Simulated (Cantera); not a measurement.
## Reactions in the system Hg-N-O

Standard-state values (1 bar) from the NASA 1993 polynomials, evaluated with Cantera. Values are per mole of reaction as written; species without (g) are pure solids or liquids, kept so even where they would boil at 1 bar.

3 HgO ⇌ O3(g) + 3 Hg

```csv
T (K),ΔH° (kJ),ΔS° (J/K),ΔG° (kJ),log10 K
300,414.1,256.2,337.3,-58.72
548,409.2,244.7,275.1,-26.22
623,406.9,240.9,256.9,-21.54
698,404.5,237.1,238.9,-17.88
773,401.9,233.6,221.3,-14.95
```

N2O(g) + Hg(g) ⇌ 2 N(g) + HgO

```csv
T (K),ΔH° (kJ),ΔS° (J/K),ΔG° (kJ),log10 K
300,711.6,-17.9,717.0,-124.84
548,718.2,-2.0,719.3,-68.56
623,720.2,1.4,719.3,-60.31
698,722.1,4.4,719.1,-53.81
773,724.1,7.0,718.7,-48.56
```
